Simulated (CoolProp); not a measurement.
The fluid at 293.15 K and 6.22 MPa is throttled through a valve to 2.1 MPa with no heat exchange. The same conditions are run with several fluids, on thermodynamics alone (safety and materials aside).

Model: reference Helmholtz-energy equation of state of each fluid (n-undecane: Aleksandrov 2011; R1224YDZ: Akasaka 2023; R1233zd(E): Akasaka 2022; R1234ze(E): Thol 2016; n-perfluorohexane: Gao 2022), in CoolProp.

| fluid | temperature change (K) | final density (kg/m³) |
|---|---|---|
| n-undecane | +1.8 | 740 |
| R1224YDZ | +1.2 | 1380 |
| R1233zd(E) | +1.3 | 1280 |
| R1234ze(E) | +0.7 | 1190 |
| n-perfluorohexane | +1.2 | 1700 |
